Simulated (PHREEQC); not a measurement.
PHREEQC input (ion-association model, phreeqc.dat):

```
SOLUTION 1
  temp 25
  units mol/kgw
  pH 7 charge
  P 0.0078
  K 0.01223
  Cl 0.00023
END
```

Output (species under 1e-10 mol/kgw left out):

```
Initial solution 1.

-----------------------------Solution composition------------------------------

	Elements           Molality       Moles

	Cl                2.300e-04   2.300e-04
	K                 1.223e-02   1.223e-02
	P                 7.800e-03   7.800e-03

----------------------------Description of solution----------------------------

                                       pH  =   7.105      Charge balance
                                       pe  =   4.000
    Specific Conductance (µS/cm,  25°C)  = 1301
                        Density (g/cm³)  =   0.99801
                               Volume (L)  =   1.00323
                        Activity of water  =   1.000
                 Ionic strength (mol/kgw)  =   1.631e-02
                       Mass of water (kg)  =   1.000e+00
                 Total alkalinity (eq/kg)  =   4.200e-03
                       Temperature (°C)  =  25.00
                  Electrical balance (eq)  =   5.895e-14
 Percent error, 100*(Cat-|An|)/(Cat+|An|)  =   0.00
                               Iterations  =   7
                                  Total H  = 1.110238e+02
                                  Total O  = 5.553742e+01

----------------------------Distribution of species----------------------------

                                               Log       Log       Log    mole V
   Species          Molality    Activity  Molality  Activity     Gamma  cm³/mol

   OH-             1.470e-07   1.290e-07    -6.833    -6.889    -0.057     -4.00
   H+              8.746e-08   7.844e-08    -7.058    -7.105    -0.047      0.00
   H2O             5.551e+01   9.997e-01     1.744    -0.000     0.000     18.07
Cl            2.300e-04
   Cl-             2.300e-04   2.021e-04    -3.638    -3.695    -0.056     18.16
K             1.223e-02
   K+              1.217e-02   1.068e-02    -1.915    -1.971    -0.057      9.09
   KHPO4-          5.937e-05   5.253e-05    -4.226    -4.280    -0.053     38.22
P             7.800e-03
   HPO4-2          4.141e-03   2.522e-03    -2.383    -2.598    -0.215      7.07
   H2PO4-          3.600e-03   3.186e-03    -2.444    -2.497    -0.053     33.32
   KHPO4-          5.937e-05   5.253e-05    -4.226    -4.280    -0.053     38.22
   PO4-3           4.604e-08   1.449e-08    -7.337    -7.839    -0.502    -22.44
   H3PO4           3.665e-08   3.679e-08    -7.436    -7.434     0.002     47.41

------------------------------Saturation indices-------------------------------

  Phase               SI** log IAP   log K(298 K,   1 atm)

  H2(g)           -22.26    -25.36   -3.10  H2
  H2O(g)           -1.50     -0.00    1.50  H2O
  O2(g)           -38.77    -41.66   -2.89  O2
  Sylvite          -6.57     -5.67    0.90  KCl

**For a gas, SI = log10(fugacity). Fugacity = pressure * phi / 1 atm.
  For ideal gases, phi = 1.
```

Precipitation was switched off in this run. Rows of some solids may be left out of the saturation table. The pe isn't typed and stays at its default of 4, so the indices of metals, sulfur and redox gases mean little.
